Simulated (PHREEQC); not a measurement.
PHREEQC input (ion-association model, phreeqc.dat):

```
SOLUTION 1
  temp 25
  units mmol/kgw
  pH 7 charge
  S(6) 5.4
  Al 3.6
  N(5) 12.6
  Ca 6.3
END
```

Output (species under 1e-08 mol/kgw left out):

```
Initial solution 1.

-----------------------------Solution composition------------------------------

	Elements           Molality       Moles

	Al                3.600e-03   3.600e-03
	Ca                6.300e-03   6.300e-03
	N(5)              1.260e-02   1.260e-02
	S(6)              5.400e-03   5.400e-03

----------------------------Description of solution----------------------------

                                       pH  =   4.090      Charge balance
                                       pe  =   4.000
    Specific Conductance (µS/cm,  25°C)  = 1871
                        Density (g/cm³)  =   0.99843
                               Volume (L)  =   1.00322
                        Activity of water  =   1.000
                 Ionic strength (mol/kgw)  =   3.003e-02
                       Mass of water (kg)  =   1.000e+00
                 Total alkalinity (eq/kg)  =  -3.845e-15
                       Temperature (°C)  =  25.00
                  Electrical balance (eq)  =  -1.864e-14
 Percent error, 100*(Cat-|An|)/(Cat+|An|)  =  -0.00
                               Iterations  =  11
                                  Total H  = 1.110126e+02
                                  Total O  = 5.556572e+01

----------------------------Distribution of species----------------------------

                                               Log       Log       Log    mole V
   Species          Molality    Activity  Molality  Activity     Gamma  cm³/mol

   H+              9.292e-05   8.122e-05    -4.032    -4.090    -0.058      0.00
   H2O             5.551e+01   9.996e-01     1.744    -0.000     0.000     18.07
Al            3.600e-03
   AlSO4+          2.027e-03   1.724e-03    -2.693    -2.763    -0.070     (0)
   Al+3            1.388e-03   4.135e-04    -2.858    -3.383    -0.526    -41.55
   AlOH+2          9.422e-05   5.055e-05    -4.026    -4.296    -0.270    -27.37
   Al(SO4)2-       8.451e-05   7.187e-05    -4.073    -4.143    -0.070     (0)
   Al(OH)2+        5.697e-06   4.876e-06    -5.244    -5.312    -0.068     (0)
   AlHSO4+2        2.382e-08   1.242e-08    -7.623    -7.906    -0.283     (0)
Ca            6.300e-03
   Ca+2            5.600e-03   3.006e-03    -2.252    -2.522    -0.270    -17.74
   CaSO4           6.998e-04   7.046e-04    -3.155    -3.152     0.003      7.50
   CaHSO4+         4.427e-07   3.762e-07    -6.354    -6.425    -0.071     (0)
N(5)          1.260e-02
   NO3-            1.260e-02   1.059e-02    -1.900    -1.975    -0.075     29.63
S(6)          5.400e-03
   SO4-2           2.491e-03   1.318e-03    -2.604    -2.880    -0.276     15.05
   AlSO4+          2.027e-03   1.724e-03    -2.693    -2.763    -0.070     (0)
   CaSO4           6.998e-04   7.046e-04    -3.155    -3.152     0.003      7.50
   Al(SO4)2-       8.451e-05   7.187e-05    -4.073    -4.143    -0.070     (0)
   HSO4-           1.225e-05   1.041e-05    -4.912    -4.983    -0.071     40.41
   CaHSO4+         4.427e-07   3.762e-07    -6.354    -6.425    -0.071     (0)
   AlHSO4+2        2.382e-08   1.242e-08    -7.623    -7.906    -0.283     (0)

------------------------------Saturation indices-------------------------------

  Phase               SI** log IAP   log K(298 K,   1 atm)

  Al(OH)3(a)       -1.91      8.89   10.80  Al(OH)3
  Gibbsite          0.78      8.89    8.11  Al(OH)3
  Gypsum           -0.82     -5.40   -4.58  CaSO4:2H2O
  H2(g)           -16.23    -19.33   -3.10  H2
  H2O(g)           -1.50     -0.00    1.50  H2O
  O2(g)           -50.83    -53.72   -2.89  O2

**For a gas, SI = log10(fugacity). Fugacity = pressure * phi / 1 atm.
  For ideal gases, phi = 1.
```

This is a speciation only: nothing precipitates in the calculation. Examples of supersaturated solids here: Gibbsite (slow to form). Others may be too. Rows of some solids may be left out of the saturation table. The pe isn't typed and stays at its default of 4, so the indices of metals, sulfur and redox gases mean little. The printed conductance leaves out ions that have no diffusion coefficient in the database.
